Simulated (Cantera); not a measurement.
Input (Python, Cantera) and output of one run.

```python
import numpy as np
import cantera as ct

gas_names = """
    O3 H2
""".split()
cond_names = """
    LiOH(s) LiOH(L) Li(cr) Li(L)
""".split()


# ... load() reads the species with a 1 bar reference pressure and builds the phases ...
species = {s.name: s for s in load("nasa_gas.yaml", gas_names) + load("nasa_condensed.yaml", cond_names)}
# Each term lists the table entries of one substance; the one whose range holds T is used.
reactions = {
    '6 LiOH = 2 O3(g) + 6 Li + 3 H2(g)':
        [(-6, ['LiOH(s)', 'LiOH(L)']), (2, ['O3']), (6, ['Li(cr)', 'Li(L)']), (3, ['H2'])],
}


def pick(names, T):
    return next(species[n] for n in names if species[n].thermo.min_temp <= T <= species[n].thermo.max_temp)


results = []
for label, terms in reactions.items():
    print(label)
    print("     T/K   dH/kJ  dS/(J/K)   dG/kJ   log10 K")
    for T in [748, 848, 948, 1048, 1148, 1248, 1348, 1448, 1548, 1648, 1748]:
        used = [(nu, pick(names, T)) for nu, names in terms]
        dH = sum(nu * s.thermo.h(T) for nu, s in used) / 1e6
        dS = sum(nu * s.thermo.s(T) for nu, s in used) / 1e3
        dG = dH - T * dS / 1e3
        logK = -dG * 1e6 / (ct.gas_constant * T * np.log(10))
        results.append((label, T, dH, dS, dG, logK, [s.name for _, s in used]))
        print(f"{T:8g} {dH:8.1f} {dS:8.1f} {dG:8.1f} {logK:8.2f}")
```

Result:

```
6 LiOH = 2 O3(g) + 6 Li + 3 H2(g)
     T/K   dH/kJ  dS/(J/K)   dG/kJ   log10 K
     748   3073.0    638.1   2595.7  -181.26
     848   3057.8    619.0   2532.9  -156.01
     948   3042.8    602.3   2471.8  -136.19
    1048   3028.1    587.5   2412.3  -120.23
    1148   3013.4    574.2   2354.3  -107.12
    1248   2998.9    562.1   2297.5   -96.16
    1348   2984.8    551.2   2241.8   -86.87
    1448   2971.1    541.4   2187.2   -78.90
    1548   2957.9    532.5   2133.5   -71.99
    1648   2945.2    524.6   2080.6   -65.95
    1748   2933.3    517.6   2028.5   -60.62
```

Cantera with NASA thermochemical tables; ideal gases at 1 bar, condensed phases pure. Condensed species are held in their standard states even where they would react or evaporate.
